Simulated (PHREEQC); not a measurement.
## Reverse-osmosis reject: speciation

A made-up water analysis in mg/L, 25 °C, pH 6.9, pe 8.3:

| constituent | mg/L |
|---|---|
| Na | 2440 |
| K | 68.2 |
| Ca | 469 |
| Mg | 406 |
| Cl | 5750 |
| S(6) as SO4 | 343 |
| Alkalinity as HCO3 | 9.51 |
| Br | 3.75 |
| Ba | 2.75 |
| Si as SiO2 | 90.1 |

Valence states are taken as typed.

Model: ion-association model, phreeqc.dat, run in PHREEQC.

Each row changes one thing in this solution. No solid was allowed to form.

| case | CO2 (mol/kgw) | H3SiO4- (mol/kgw) | CaCO3 (mol/kgw) | MgOH+ (mol/kgw) | MgCO3 (mol/kgw) | CO3-2 (mol/kgw) | SI of SiO2(a) (SiO2) | SI of Gypsum (CaSO4:2H2O) |
|---|---|---|---|---|---|---|---|---|
| as made | 2.72e-5 | 2.57e-6 | 2.21e-7 | 2.08e-7 | 1.89e-7 | 1.19e-7 | -0.08 | -1.06 |
| Cl from 5750 to 2880 mg/L | 2.77e-5 | 2.48e-6 | 2.39e-7 | 2.15e-7 | 2.02e-7 | 1.12e-7 | -0.09 | -1.03 |
| pH from 6.9 to 7.2 at the same alkalinity | 1.33e-5 | 5.12e-6 | 4.29e-7 | 4.15e-7 | 3.66e-7 | 2.32e-7 | -0.09 | -1.06 |
| pH from 6.9 to 6.4 at the same alkalinity | 8.78e-5 | 8.14e-7 | 7.13e-8 | 6.57e-8 | 6.09e-8 | 3.85e-8 | -0.08 | -1.06 |

Species that the database lacks are ignored. Some of these states are supersaturated (in Barite, Quartz (slow to form), for instance).
